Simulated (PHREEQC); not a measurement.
Part of a PHREEQC output (ion-association model, phreeqc.dat) (species under 1e-09 mol/kgw left out):

```
Initial solution 1.

-----------------------------Solution composition------------------------------

	Elements           Molality       Moles

	F                 2.020e-03   2.020e-03
	N(-3)             1.100e-04   1.100e-04

----------------------------Description of solution----------------------------

                                       pH  =   3.083      Charge balance
                                       pe  =   4.000
    Specific Conductance (µS/cm,  20°C)  = 312
                        Density (g/cm³)  =   0.99823
                               Volume (L)  =   1.00181
                        Activity of water  =   1.000
                 Ionic strength (mol/kgw)  =   9.644e-04
                       Mass of water (kg)  =   1.000e+00
                 Total alkalinity (eq/kg)  =  -1.910e-03
                       Temperature (°C)  =  20.00
                  Electrical balance (eq)  =  -3.508e-17
 Percent error, 100*(Cat-|An|)/(Cat+|An|)  =  -0.00
                               Iterations  =   7
                                  Total H  = 1.110148e+02
                                  Total O  = 5.550622e+01

----------------------------Distribution of species----------------------------

                                               Log       Log       Log    mole V
   Species          Molality    Activity  Molality  Activity     Gamma  cm³/mol

   H+              8.544e-04   8.266e-04    -3.068    -3.083    -0.014      0.00
   H2O             5.551e+01   9.999e-01     1.744    -0.000     0.000     18.05
F             2.020e-03
   HF              1.052e-03   1.052e-03    -2.978    -2.978     0.000     12.26
   F-              9.607e-04   9.277e-04    -3.017    -3.033    -0.015     -1.39
   HF2-            3.718e-06   3.591e-06    -5.430    -5.445    -0.015     21.81
N(-3)         1.100e-04
   NH4+            1.100e-04   1.062e-04    -3.959    -3.974    -0.015     17.79

------------------------------Saturation indices-------------------------------

  Phase               SI** log IAP   log K(293 K,   1 atm)

  H2(g)           -14.21    -17.29   -3.09  H2
  H2O(g)           -1.63     -0.00    1.63  H2O
  NH3(g)          -12.19    -10.29    1.90  NH3
  O2(g)           -56.58    -59.43   -2.85  O2

**For a gas, SI = log10(fugacity). Fugacity = pressure * phi / 1 atm.
  For ideal gases, phi = 1.
```

Q: What share of the F does its main species hold, and what mean charge does dissolved F carry?

A: HF holds 52 % of the F; over all its species the charge per F is -0.48.

Precipitation was switched off in this run. Species that the database lacks are ignored. Rows of some solids may be left out of the saturation table. The pe isn't typed and stays at its default of 4, so the indices of metals, sulfur and redox gases mean little.
